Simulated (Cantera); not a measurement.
A counterflow diffusion flame at 0.474 atm, nozzles 20 mm apart: fuel side C₂H₄ = 1 (molar parts) at 475 K, oxidiser side O₂ : N₂ = 0.28 : 0.72 (molar parts) at 700 K, fuel mass flux 1.2 times the oxidiser's; mixture-averaged transport, no radiation.

Model: GRI-Mech 3.0 (53 species, 325 reactions), integrated in Cantera. GRI-Mech 3.0 was tuned for natural gas; its chemistry of ethylene as a main component is partial and can be far from experiment. GRI-Mech 3.0 has no aromatics or soot, which form on the fuel side of real flames. The maximum strain rate includes the flame's own expansion and is several times the mean.

x: mole fraction; the columns are a selection and need not sum to one.

```json
[
 {"oxidiser flux (kg/m²/s)": "0.12", "max strain (1/s)": "284", "mean strain (1/s)": "46.1", "T max (K)": "2467", "peak x OH": "0.0195", "peak x H": "0.0127", "peak x NO": "0.000905", "peak x CO": "0.173", "peak x C₂H₂": "0.122"},
 {"oxidiser flux (kg/m²/s)": "0.17", "max strain (1/s)": "388", "mean strain (1/s)": "65.3", "T max (K)": "2452", "peak x OH": "0.0190", "peak x H": "0.0131", "peak x NO": "0.000811", "peak x CO": "0.169", "peak x C₂H₂": "0.122"},
 {"oxidiser flux (kg/m²/s)": "0.23", "max strain (1/s)": "511", "mean strain (1/s)": "88.3", "T max (K)": "2440", "peak x OH": "0.0186", "peak x H": "0.0134", "peak x NO": "0.000748", "peak x CO": "0.165", "peak x C₂H₂": "0.121"},
 {"oxidiser flux (kg/m²/s)": "0.32", "max strain (1/s)": "?", "mean strain (1/s)": "123", "T max (K)": "2425", "peak x OH": "0.0182", "peak x H": "0.0138", "peak x NO": "?", "peak x CO": "0.161", "peak x C₂H₂": "0.120"},
 {"oxidiser flux (kg/m²/s)": "0.45", "max strain (1/s)": "944", "mean strain (1/s)": "173", "T max (K)": "2415", "peak x OH": "0.0179", "peak x H": "0.0143", "peak x NO": "0.000631", "peak x CO": "0.158", "peak x C₂H₂": "0.120"},
 {"oxidiser flux (kg/m²/s)": "0.63", "max strain (1/s)": "?", "mean strain (1/s)": "242", "T max (K)": "2400", "peak x OH": "0.0175", "peak x H": "0.0146", "peak x NO": "?", "peak x CO": "0.154", "peak x C₂H₂": "0.119"},
 {"oxidiser flux (kg/m²/s)": "0.87", "max strain (1/s)": "1730", "mean strain (1/s)": "334", "T max (K)": "2381", "peak x OH": "0.0170", "peak x H": "0.0149", "peak x NO": "0.000504", "peak x CO": "0.151", "peak x C₂H₂": "0.118"},
 {"oxidiser flux (kg/m²/s)": "1.2", "max strain (1/s)": "2320", "mean strain (1/s)": "461", "T max (K)": "2361", "peak x OH": "0.0165", "peak x H": "0.0150", "peak x NO": "0.000437", "peak x CO": "0.148", "peak x C₂H₂": "0.116"},
 {"oxidiser flux (kg/m²/s)": "1.7", "max strain (1/s)": "3200", "mean strain (1/s)": "653", "T max (K)": "2333", "peak x OH": "0.0158", "peak x H": "0.0151", "peak x NO": "0.000359", "peak x CO": "0.145", "peak x C₂H₂": "0.113"}
]
```

Problem. Some entries are withheld; supply them.

Solution. 
- 0.32, max strain (1/s): 690
- 0.32, peak x NO: 0.000686
- 0.63, max strain (1/s): 1290
- 0.63, peak x NO: 0.000569
